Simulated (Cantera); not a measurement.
## Reactions in the system N-O-V

Standard-state values (1 bar) from the NASA 1993 polynomials, evaluated with Cantera. Values are per mole of reaction as written; species without (g) are pure solids or liquids, kept so even where they would boil at 1 bar. VN, VO: taken at fixed stoichiometry.

N(g) + 4 VO2(g) = 2 V2O3 + NO2(g)

| T (K) | ΔH° (kJ) | ΔS° (J/K) | ΔG° (kJ) | log10 K |
|---|---|---|---|---|
| 300 | -1945.4 | -777.5 | -1712.2 | 298.11 |
| 525 | -1931.2 | -742.7 | -1541.3 | 153.35 |
| 575 | -1927.7 | -736.2 | -1504.3 | 136.66 |
| 625 | -1924.1 | -730.2 | -1467.7 | 122.66 |
| 675 | -1920.4 | -724.6 | -1431.3 | 110.76 |
| 725 | -1916.7 | -719.3 | -1395.2 | 100.52 |
| 775 | -1912.9 | -714.2 | -1359.4 | 91.62 |
| 825 | -1909.1 | -709.4 | -1323.8 | 83.81 |
| 875 | -1905.2 | -704.8 | -1288.4 | 76.91 |
| 925 | -1901.1 | -700.4 | -1253.3 | 70.77 |
| 975 | -1897.0 | -696.0 | -1218.4 | 65.27 |
| 1025 | -1892.7 | -691.7 | -1183.7 | 60.32 |

2 VO + NO(g) = V2O3 + N(g)

```tsv
T (K)	ΔH° (kJ)	ΔS° (J/K)	ΔG° (kJ)	log10 K
300	26.2	-37.4	37.4	-6.51
525	28.2	-32.5	45.3	-4.50
575	28.7	-31.6	46.9	-4.26
625	29.2	-30.8	48.4	-4.05
675	29.7	-30.0	50.0	-3.87
725	30.1	-29.4	51.4	-3.71
775	30.5	-29.0	52.9	-3.57
825	30.8	-28.5	54.3	-3.44
875	31.1	-28.2	55.8	-3.33
925	31.3	-28.0	57.2	-3.23
975	31.5	-27.7	58.6	-3.14
1025	31.7	-27.5	59.9	-3.05
```

4 V2O3 + 2 N(g) = 3 V2O4 + 2 VN

```
T (K)  ΔH° (kJ)  ΔS° (J/K)  ΔG° (kJ)  log10 K
-----  --------  ---------  --------  -------
300      -786.2     -314.4    -691.8   120.46
525      -763.9     -247.5    -634.0    63.08
575      -764.5     -248.6    -621.6    56.47
625      -765.0     -249.4    -609.1    50.91
675      -765.4     -250.0    -596.6    46.17
725      -765.7     -250.4    -584.1    42.09
775      -765.9     -250.7    -571.6    38.53
825      -766.1     -250.9    -559.1    35.40
875      -766.2     -251.1    -546.5    32.62
925      -766.4     -251.2    -534.0    30.15
975      -766.5     -251.4    -521.4    27.93
1025     -766.7     -251.6    -508.8    25.93
```

V + N2O(g) = 2 N(g) + VO

| T (K) | ΔH° (kJ) | ΔS° (J/K) | ΔG° (kJ) | log10 K |
|---|---|---|---|---|
| 300 | 432.0 | 96.9 | 403.0 | -70.16 |
| 525 | 436.9 | 109.1 | 379.6 | -37.77 |
| 575 | 437.9 | 111.0 | 374.1 | -33.98 |
| 625 | 438.9 | 112.6 | 368.5 | -30.80 |
| 675 | 439.8 | 114.0 | 362.9 | -28.08 |
| 725 | 440.7 | 115.3 | 357.1 | -25.73 |
| 775 | 441.6 | 116.5 | 351.3 | -23.68 |
| 825 | 442.5 | 117.6 | 345.5 | -21.87 |
| 875 | 443.4 | 118.6 | 339.6 | -20.27 |
| 925 | 444.2 | 119.6 | 333.6 | -18.84 |
| 975 | 445.1 | 120.5 | 327.6 | -17.55 |
| 1025 | 445.9 | 121.3 | 321.6 | -16.39 |
